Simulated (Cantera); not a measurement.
What does this Cantera script print?

```python
import numpy as np
import cantera as ct

gas_names = """
    C CF CF2 CF3 CF4 C2 C2F2 C2F4 C3 C4 C5 F F2
""".split()
cond_names = """
    C(gr)
""".split()


# ... load() reads the species with a 1 bar reference pressure and builds the phases ...
atoms = {
    'C2F6': {'C': 2, 'F': 6},
}
top_T = {'C(gr)': 4500}  # K; cautious upper limits of use, not melting points


# ... equilibrate(T, P, feed) seeds the gas with the atoms and calls Mixture.equilibrate('TP', solver="vcs", rtol=1e-11, max_steps=5000) ...
results = []
feed = {'C2F6': 1}  # mol
P = 39  # Pa
for T in [823, 973, 1123, 1273, 1423, 1573, 1723, 1873, 2023, 2173, 2323, 2473, 2623, 2773]:
    mix = equilibrate(T, P, feed)
    results.append((T, P, feed, dict(zip(mix.species_names, mix.species_moles))))

top = {s: max(r[3][s] / sum(r[3][g] for g in gas_names) for r in results) for s in gas_names}
cols = sorted((s for s in top if top[s] > 0.001), key=lambda s: -top[s])[:5]
seen = [c for c in cond_names if any(r[3].get(c, 0) > 1e-12 for r in results)]
print("log10 of partial pressures in bar; condensed amounts in mol")
print(f"{'T/K':>10s}" + "".join(f"{s[:9]:>10s}" for s in cols + seen))
for T, P, feed, n in results:
    ng = sum(n[g] for g in gas_names)
    print(f"{T:10.4g}" + "".join(f"{np.log10(max(n[s] / ng * P / 1e5, 1e-99)):10.3f}" for s in cols)
          + "".join(f"{n.get(c, 0):10.4g}" for c in seen))
```

Output:

```
log10 of partial pressures in bar; condensed amounts in mol
       T/K       CF4         F       CF2        CF        C3     C(gr)
       823    -3.409   -15.608   -14.153   -24.302   -41.681       0.5
       973    -3.409   -12.520   -11.381   -19.522   -33.474       0.5
      1123    -3.409   -10.255    -9.356   -16.025   -27.474       0.5
      1273    -3.409    -8.522    -7.814   -13.356   -22.900       0.5
      1423    -3.409    -7.154    -6.601   -11.255   -19.302    0.4996
      1573    -3.413    -6.047    -5.625    -9.558   -16.399    0.4961
      1723    -3.435    -5.137    -4.832    -8.165   -14.010    0.4771
      1873    -3.544    -4.394    -4.213    -7.020   -12.011    0.4031
      2023    -3.977    -3.847    -3.860    -6.132   -10.314    0.2535
      2173    -5.141    -3.573    -3.952    -5.566    -8.857     0.599
      2323    -6.717    -3.475    -4.316    -5.217    -7.594     1.251
      2473    -8.321    -3.443    -4.747    -4.965    -6.488     1.559
      2623    -9.847    -3.441    -5.183    -4.771    -5.513     1.477
      2773   -11.353    -3.475    -5.646    -4.635    -4.646    0.2851
```

These are equilibrium values from Cantera (NASA tables, ideal gas, pure condensed phases), not measurements of a reactor. The feed counts by its element totals alone. Condensed phases not in the tables: fluorocarbon polymer. Gases not in the tables: C2F6 and larger saturated fluorocarbons.
